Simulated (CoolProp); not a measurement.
50 sccm (0 °C, 1 atm) of nitrogen bubbles through liquid acetone at 281.5 K and leaves saturated at a total pressure of 0.15 MPa (ideal gas phase). Each further row changes one setting.

Computed with CoolProp (reference Helmholtz-energy equation of state, Lemmon 2006). It is a short technical equation, of lower accuracy than the large ones.

| case | vapour pressure (kPa) | mole fraction of vapour | delivery (mg/min) | delivery (sccm) | change of delivery for a bath 1 K warmer (%) |
|---|---|---|---|---|---|
| as stated | 14.3 | 0.0950 | 13.6 | 5.25 | 5.6 |
| bath temperature 286.5 K | 18.2 | 0.121 | 17.8 | 6.88 | 5.5 |
| total pressure 0.3 MPa | 14.3 | 0.0475 | 6.46 | 2.49 | 5.3 |
